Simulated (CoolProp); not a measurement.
The fluid at 293.15 K and 0.0145 MPa is throttled through a valve to 0.00902 MPa with no heat exchange. The same conditions are run with several fluids, on thermodynamics alone (safety and materials aside).

Computed with CoolProp (reference Helmholtz-energy equation of state of each fluid (R245fa: Akasaka 2015; R134a: Tillner-Roth 1994; R1234yf: Lemmon 2022; isobutane: Bücker 2006; R125: Lemmon 2005)).

```
fluid      temperature change (K)  final density (kg/m³)
---------  ----------------------  ---------------------
R245fa                          ?                      ?
R134a                        -0.1                      ?
R1234yf                      -0.1                      ?
isobutane                    -0.1                      ?
R125                         -0.1                      ?
```

**Question.** Some entries are withheld; supply them.

**Answer.** 
- R245fa, temperature change (K): -0.2
- R245fa, final density (kg/m³): 0.498
- R134a, final density (kg/m³): 0.378
- R1234yf, final density (kg/m³): 0.423
- isobutane, final density (kg/m³): 0.216
- R125, final density (kg/m³): 0.445
